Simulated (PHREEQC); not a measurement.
Part of a PHREEQC output (ion-association model, wateq4f.dat) (species under 1e-09 mol/kgw left out):

```
Initial solution 1.

-----------------------------Solution composition------------------------------

	Elements           Molality       Moles

	Cu(2)             7.100e-02   7.100e-02
	Na                6.200e-03   6.200e-03
	S(6)              7.410e-02   7.410e-02

----------------------------Description of solution----------------------------

                                       pH  =   4.718      Charge balance
                                       pe  =   4.000
                        Activity of water  =   0.998
                 Ionic strength (mol/kgw)  =   1.624e-01
                       Mass of water (kg)  =   1.000e+00
                 Total alkalinity (eq/kg)  =   1.328e-10
                       Temperature (°C)  =  13.00
                  Electrical balance (eq)  =   1.788e-10
 Percent error, 100*(Cat-|An|)/(Cat+|An|)  =   0.00
                               Iterations  =   8
                                  Total H  = 1.110125e+02
                                  Total O  = 5.580267e+01

----------------------------Distribution of species----------------------------

                                               Log       Log       Log    mole V
   Species          Molality    Activity  Molality  Activity     Gamma  cm³/mol

   H+              2.366e-05   1.913e-05    -4.626    -4.718    -0.092      0.00
   H2O             5.551e+01   9.980e-01     1.744    -0.001     0.000     18.03
Cu(2)         7.100e-02
   Cu+2            3.842e-02   1.362e-02    -1.415    -1.866    -0.450     (0)
   CuSO4           3.254e-02   3.378e-02    -1.488    -1.471     0.016     (0)
   Cu2(OH)2+2      1.914e-05   6.378e-06    -4.718    -5.195    -0.477     (0)
   CuOH+           9.625e-06   7.102e-06    -5.017    -5.149    -0.132     (0)
   Cu(OH)2         7.455e-07   7.739e-07    -6.128    -6.111     0.016     (0)
Na            6.200e-03
   Na+             5.843e-03   4.434e-03    -2.233    -2.353    -0.120     (0)
   NaSO4-          3.566e-04   2.719e-04    -3.448    -3.566    -0.118     (0)
S(6)          7.410e-02
   SO4-2           4.118e-02   1.324e-02    -1.385    -1.878    -0.493     (0)
   CuSO4           3.254e-02   3.378e-02    -1.488    -1.471     0.016     (0)
   NaSO4-          3.566e-04   2.719e-04    -3.448    -3.566    -0.118     (0)
   HSO4-           2.572e-05   1.922e-05    -4.590    -4.716    -0.127     (0)

------------------------------Saturation indices-------------------------------

  Phase               SI** log IAP   log K(286 K,   1 atm)

  Antlerite         3.10     11.39    8.29  Cu3(OH)4SO4
  Brochantite       3.62     18.96   15.34  Cu4(OH)6SO4
  Chalcanthite     -1.06     -3.75   -2.68  CuSO4:5H2O
  Cu(OH)2          -1.54      7.57    9.11  Cu(OH)2
  CuOCuSO4         -8.80      3.83   12.62  CuO:CuSO4
  CuSO4            -7.31     -3.74    3.57  CuSO4
  H2(g)           -17.44    -20.53   -3.10  H2
  H2O(g)           -1.83     -0.00    1.83  H2O
  Langite           0.95     18.96   18.01  Cu4(OH)6SO4:H2O
  Mirabilite       -4.90     -6.59   -1.70  Na2SO4:10H2O
  O2(g)           -52.56    -55.35   -2.79  O2
  Tenorite         -0.52      7.57    8.09  CuO
  Thenardite       -6.42     -6.58   -0.16  Na2SO4

**For a gas, SI = log10(fugacity). Fugacity = pressure * phi / 1 atm.
  For ideal gases, phi = 1.
```

Question: What share of the Cu does its main species hold, and what mean charge does dissolved Cu carry?

Answer: Cu+2 holds 54 % of the Cu; over all its species the charge per Cu is 1.08.

Precipitation was switched off in this run. Away from 25 °C the constants follow the database's enthalpies or fits; those with neither stay at their 25 °C values. Rows of some solids may be left out of the saturation table. The pe isn't typed and stays at its default of 4, so the indices of metals, sulfur and redox gases mean little. Solids whose constants lack an enthalpy keep their 25 °C log K in the table.
